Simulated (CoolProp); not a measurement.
The fluid at 293.15 K and 1.3 MPa expands adiabatically to 0.145 MPa with isentropic efficiency 0.7. The same conditions are run with several fluids, on thermodynamics alone (safety and materials aside).

Model: reference Helmholtz-energy equation of state of each fluid (R1123: Akasaka 2020; nitrous oxide: Lemmon 2006; hydrogen chloride: Thol 2018; R13: Platzer 1990; nitrogen: Span 2000), in CoolProp. The equations of Platzer and Polt are older, rougher fits.

### Question
Rank R1123, nitrous oxide, hydrogen chloride, R13, nitrogen by work (kJ/kg), highest first.

### Answer
nitrogen (98.4), hydrogen chloride (72.9), nitrous oxide (62.8), R1123 (34.8), R13 (27.9)

```csv
fluid,final temperature (K),final phase,final density (kg/m³)
R1123,229.3,gas,6.50
nitrous oxide,204.0,gas,3.87
hydrogen chloride,194.7,"two-phase, vapour fraction 0.984",3.45
R13,230.9,gas,8.14
nitrogen,196.3,gas,2.50
```
